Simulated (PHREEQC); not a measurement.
PHREEQC input (ion-association model, phreeqc.dat):

```
SOLUTION 1
  temp 25
  units mol/kgw
  pH 7 charge
  N(5) 0.3
  Cd 0.15
  Br 0.0056
  Sr 0.0028
END
```

Output (species under 1e-12 mol/kgw left out):

```
Initial solution 1.

-----------------------------Solution composition------------------------------

	Elements           Molality       Moles

	Br                5.600e-03   5.600e-03
	Cd                1.500e-01   1.500e-01
	N(5)              3.000e-01   3.000e-01
	Sr                2.800e-03   2.800e-03

----------------------------Description of solution----------------------------

                                       pH  =   5.507      Charge balance
                                       pe  =   4.000
    Specific Conductance (µS/cm,  25°C)  = 21888
                        Density (g/cm³)  =   1.02638
                               Volume (L)  =   1.00952
                        Activity of water  =   0.993
                 Ionic strength (mol/kgw)  =   4.065e-01
                       Mass of water (kg)  =   1.000e+00
                 Total alkalinity (eq/kg)  =   2.086e-17
                       Temperature (°C)  =  25.00
                  Electrical balance (eq)  =   7.227e-12
 Percent error, 100*(Cat-|An|)/(Cat+|An|)  =   0.00
                               Iterations  =   7
                                  Total H  = 1.110124e+02
                                  Total O  = 5.640622e+01

----------------------------Distribution of species----------------------------

                                               Log       Log       Log    mole V
   Species          Molality    Activity  Molality  Activity     Gamma  cm³/mol

   H+              4.030e-06   3.109e-06    -5.395    -5.507    -0.113      0.00
   OH-             4.979e-09   3.232e-09    -8.303    -8.491    -0.188     -3.09
   H2O             5.551e+01   9.926e-01     1.744    -0.003     0.000     18.07
Br            5.600e-03
   CdBr+           4.568e-03   3.337e-03    -2.340    -2.477    -0.136     (0)
   Br-             1.011e-03   6.386e-04    -2.995    -3.195    -0.200     25.09
   CdBr2           1.042e-05   1.144e-05    -4.982    -4.941     0.041     (0)
Cd            1.500e-01
   Cd+2            1.240e-01   3.532e-02    -0.906    -1.452    -0.546    -17.69
   CdNO3+          2.137e-02   1.561e-02    -1.670    -1.807    -0.136     18.18
   CdBr+           4.568e-03   3.337e-03    -2.340    -2.477    -0.136     (0)
   CdBr2           1.042e-05   1.144e-05    -4.982    -4.941     0.041     (0)
   Cd2OH+3         2.740e-06   1.623e-07    -5.562    -6.790    -1.227     (0)
   CdOH+           1.284e-06   9.383e-07    -5.891    -6.028    -0.136     (0)
   Cd(OH)2         1.465e-11   1.609e-11   -10.834   -10.793     0.041     (0)
N(5)          3.000e-01
   NO3-            2.786e-01   1.759e-01    -0.555    -0.755    -0.200     30.10
   CdNO3+          2.137e-02   1.561e-02    -1.670    -1.807    -0.136     18.18
Sr            2.800e-03
   Sr+2            2.800e-03   7.541e-04    -2.553    -3.123    -0.570    -16.73
   SrOH+           1.780e-11   1.235e-11   -10.749   -10.908    -0.159     (0)

------------------------------Saturation indices-------------------------------

  Phase               SI** log IAP   log K(298 K,   1 atm)

  Cd(OH)2          -4.09      9.56   13.65  Cd(OH)2
  H2(g)           -19.06    -22.16   -3.10  H2
  H2O(g)           -1.51     -0.00    1.50  H2O
  O2(g)           -45.16    -48.06   -2.89  O2

**For a gas, SI = log10(fugacity). Fugacity = pressure * phi / 1 atm.
  For ideal gases, phi = 1.
```

Precipitation was switched off in this run. Complexes and solids missing from the database can't appear. Rows of some solids may be left out of the saturation table. The pe isn't typed and stays at its default of 4, so the indices of metals, sulfur and redox gases mean little. The printed conductance leaves out ions that have no diffusion coefficient in the database.
